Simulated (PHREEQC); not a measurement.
PHREEQC input (ion-association model, wateq4f.dat):

```
SOLUTION 1
  temp 80
  units mmol/kgw
  pH 7 charge
  N(5) 16.2
  Cu(2) 8.1
  Cl 3.38
  Fe(3) 0.26
END
```

Output (species under 1e-08 mol/kgw left out):

```
Initial solution 1.

-----------------------------Solution composition------------------------------

	Elements           Molality       Moles

	Cl                3.380e-03   3.380e-03
	Cu(2)             8.100e-03   8.100e-03
	Fe(3)             2.600e-04   2.600e-04
	N(5)              1.620e-02   1.620e-02

----------------------------Description of solution----------------------------

                                       pH  =   2.596      Charge balance
                                       pe  =   4.000
                        Activity of water  =   0.999
                 Ionic strength (mol/kgw)  =   2.723e-02
                       Mass of water (kg)  =   1.000e+00
                 Total alkalinity (eq/kg)  =  -3.120e-03
                       Temperature (°C)  =  80.00
                  Electrical balance (eq)  =   2.006e-17
 Percent error, 100*(Cat-|An|)/(Cat+|An|)  =   0.00
                               Iterations  =  12
                                  Total H  = 1.110157e+02
                                  Total O  = 5.555515e+01

----------------------------Distribution of species----------------------------

                                               Log       Log       Log    mole V
   Species          Molality    Activity  Molality  Activity     Gamma  cm³/mol

   H+              2.929e-03   2.535e-03    -2.533    -2.596    -0.063      0.00
   H2O             5.551e+01   9.995e-01     1.744    -0.000     0.000     18.54
Cl            3.380e-03
   Cl-             3.054e-03   2.550e-03    -2.515    -2.594    -0.078     (0)
   CuCl+           3.231e-04   2.705e-04    -3.491    -3.568    -0.077     (0)
   FeCl+2          1.467e-06   7.443e-07    -5.833    -6.128    -0.295     (0)
   CuCl2           6.082e-07   6.120e-07    -6.216    -6.213     0.003     (0)
Cu(2)         8.100e-03
   Cu+2            7.776e-03   4.058e-03    -2.109    -2.392    -0.282     (0)
   CuCl+           3.231e-04   2.705e-04    -3.491    -3.568    -0.077     (0)
   CuCl2           6.082e-07   6.120e-07    -6.216    -6.213     0.003     (0)
   Cu2(OH)2+2      2.273e-08   1.126e-08    -7.643    -7.948    -0.305     (0)
   CuOH+           1.911e-08   1.600e-08    -7.719    -7.796    -0.077     (0)
Fe(3)         2.600e-04
   FeOH+2          1.713e-04   8.692e-05    -3.766    -4.061    -0.295     (0)
   Fe(OH)2+        7.803e-05   6.604e-05    -4.108    -4.180    -0.072     (0)
   Fe+3            8.141e-06   2.218e-06    -5.089    -5.654    -0.565     (0)
   FeCl+2          1.467e-06   7.443e-07    -5.833    -6.128    -0.295     (0)
   Fe2(OH)2+4      4.951e-07   2.985e-08    -6.305    -7.525    -1.220     (0)
   Fe(OH)3         2.523e-08   2.539e-08    -7.598    -7.595     0.003     (0)
N(5)          1.620e-02
   NO3-            1.620e-02   1.345e-02    -1.790    -1.871    -0.081     (0)

------------------------------Saturation indices-------------------------------

  Phase               SI** log IAP   log K(353 K,   1 atm)

  Atacamite        -4.80      0.41    5.21  Cu2(OH)3Cl
  Cu(OH)2          -4.10      2.80    6.90  Cu(OH)2
  Cu2(OH)3NO3      -6.13      1.13    7.26  Cu2(OH)3NO3
  Fe(OH)2.7Cl.3     3.62      0.58   -3.04  Fe(OH)2.7Cl0.3
  Fe(OH)3(a)       -2.76      2.13    4.89  Fe(OH)3
  Goethite          4.79      2.13   -2.65  FeOOH
  H2(g)           -13.19    -16.54   -3.35  H2
  H2O(g)           -0.31     -0.00    0.31  H2O
  Hematite         11.80      4.27   -7.53  Fe2O3
  Maghemite        -2.12      4.27    6.39  Fe2O3
  Melanothallite   -9.90     -7.58    2.32  CuCl2
  O2(g)           -41.20    -44.31   -3.11  O2
  Tenorite         -3.08      2.80    5.88  CuO

**For a gas, SI = log10(fugacity). Fugacity = pressure * phi / 1 atm.
  For ideal gases, phi = 1.
```

No solid was allowed to form. Saturation is exceeded, for instance for Hematite (slow to form), Goethite (slow to form); the values hold only as long as no solid forms. Away from 25 °C the constants follow the database's enthalpies or fits; those with neither stay at their 25 °C values. Rows of some solids may be left out of the saturation table. The pe isn't typed and stays at its default of 4, so the indices of metals, sulfur and redox gases mean little. Solids whose constants lack an enthalpy keep their 25 °C log K in the table.
